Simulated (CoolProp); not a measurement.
The fluid at 293.15 K and 0.89 MPa flows at 0.06 m/s in a round tube of 4.6 mm bore and 0.25 µm roughness, fully developed (64/Re and Nu = 3.66 if laminar; Colebrook and Gnielinski if turbulent). The same conditions are run with several fluids, on thermodynamics alone (safety and materials aside).

Model: reference Helmholtz-energy equation of state of each fluid (CH2F2 (R32): Tillner-Roth 1997; CHF3 (R23): Penoncello 2003; R13: Platzer 1990; CF4 (R14): Platzer 1990; nitrogen: Span 2000), in CoolProp. The equations of Platzer and Polt are older, rougher fits.

```tsv
fluid	Reynolds number	Darcy friction factor	pressure drop (Pa/m)	heat-transfer coefficient (W/(m² K))	mass flow (kg/h)
CH2F2 (R32)	454	0.141	1.20	11.4	0.0781
CHF3 (R23)	517	0.124	1.34	11.5	0.0992
R13	810	0.0790	1.30	9.94	0.151
CF4 (R14)	527	0.121	1.58	12.7	0.120
nitrogen	160	0.400	1.60	20.5	0.0368
```

Transport values come from each fluid's own correlations; those of CH2F2 (R32), R13, CF4 (R14) are estimates that may be off by 10 % or more.
